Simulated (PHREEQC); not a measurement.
PHREEQC input (Pitzer model, pitzer.dat):

```
SOLUTION 1
  temp 17
  units mmol/kgw
  pH 7 charge
  Si 0.055
END
```

Output (species under 1e-12 mol/kgw left out):

```
Initial solution 1.

-----------------------------Solution composition------------------------------

	Elements           Molality       Moles

	Si                5.500e-05   5.500e-05

----------------------------Description of solution----------------------------

                                       pH  =   6.971      Charge balance
                                       pe  =   4.000
    Specific Conductance (µS/cm,  17°C)  = 0
                        Density (g/cm³)  =   0.99878
                               Volume (L)  =   1.00123
                        Activity of water  =   1.000
                 Ionic strength (mol/kgw)  =   1.068e-07
                       Mass of water (kg)  =   1.000e+00
                 Total alkalinity (eq/kg)  =   1.112e-21
                       Temperature (°C)  =  17.00
                  Electrical balance (eq)  =  -1.112e-21
 Percent error, 100*(Cat-|An|)/(Cat+|An|)  =  -0.00
                               Iterations  =   4
                         Gamma iterations  =   2
                      Osmotic coefficient  =   1.00000
                         Density of water  =   0.99877
                                  Total H  = 1.110127e+02
                                  Total O  = 5.550644e+01

----------------------------Distribution of species----------------------------

                                                    MacInnes  MacInnes
                                MacInnes       Log       Log       Log    mole V
   Species          Molality    Activity  Molality  Activity     Gamma  cm³/mol

   H+              1.068e-07   1.068e-07    -6.971    -6.971    -0.000      0.00
   OH-             5.023e-08   5.021e-08    -7.299    -7.299    -0.000     -4.53
   H2O             5.551e+01   1.000e+00     1.744    -0.000     0.000     18.04
Si            5.500e-05
   H4SiO4          5.494e-05   5.494e-05    -4.260    -4.260     0.000     52.83
   H3SiO4-         5.660e-08   5.658e-08    -7.247    -7.247    -0.000     27.70

------------------------------Saturation indices-------------------------------

  Phase               SI** log IAP   log K(290 K,   1 atm)

  Chalcedony       -0.61     -4.26   -3.65  SiO2
  H2O(g)           -1.71     -0.00    1.71  H2O
  Quartz           -0.16     -4.26   -4.10  SiO2
  SiO2(a)          -1.53     -4.26   -2.73  SiO2

**For a gas, SI = log10(fugacity). Fugacity = pressure * phi / 1 atm.
  For ideal gases, phi = 1.
```

Precipitation was switched off in this run. Rows of some solids may be left out of the saturation table. The pe isn't typed and stays at its default of 4, so the indices of metals, sulfur and redox gases mean little. The printed conductance leaves out ions that have no diffusion coefficient in the database. Solids whose constants lack an enthalpy keep their 25 °C log K in the table.
